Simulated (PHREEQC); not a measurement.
Predominance of Fe at 25 °C: total Fe 2e-05 mol/kgw, in an inert sodium salt; pH is set by adding NaOH or an inert acid, and the ionic strength runs from 0.010 to 0.15 mol/kgw over the map. No CO2 enters from the air. The second axis is log10 of total F in mol/kgw; Fe is present as Fe(3), under 0.21 atm of O2. The run lets Goethite precipitate or redissolve, and no other solid.  Each point names the form that holds most of the Fe.

All values are PHREEQC results (ion-association model, wateq4f.dat), not measurements.

```
log total F | pH from 1 to 13 in steps of 1
  -2.6 | c  d  e  a  a  a  a  a  a  a  a  a  a
 -3.02 | c  d  a  a  a  a  a  a  a  a  a  a  a
 -3.43 | c  a  a  a  a  a  a  a  a  a  a  a  a
 -3.85 | b  a  a  a  a  a  a  a  a  a  a  a  a
 -4.27 | b  a  a  a  a  a  a  a  a  a  a  a  a
 -4.68 | b  a  a  a  a  a  a  a  a  a  a  a  a
  -5.1 | b  a  a  a  a  a  a  a  a  a  a  a  a
 -5.52 | b  a  a  a  a  a  a  a  a  a  a  a  a
 -5.93 | b  a  a  a  a  a  a  a  a  a  a  a  a
 -6.35 | b  a  a  a  a  a  a  a  a  a  a  a  a
 -6.77 | b  a  a  a  a  a  a  a  a  a  a  a  a
 -7.18 | b  a  a  a  a  a  a  a  a  a  a  a  a
  -7.6 | b  a  a  a  a  a  a  a  a  a  a  a  a
```

Key: a = Goethite (solid), b = Fe+3, c = FeF+2, d = FeF2+, e = FeF3 (aq).

Phases and species missing from the database can't appear, and slow reactions may keep a real system off this map. Fluoro complexes past AlF4- and FeF3 are missing from the database.
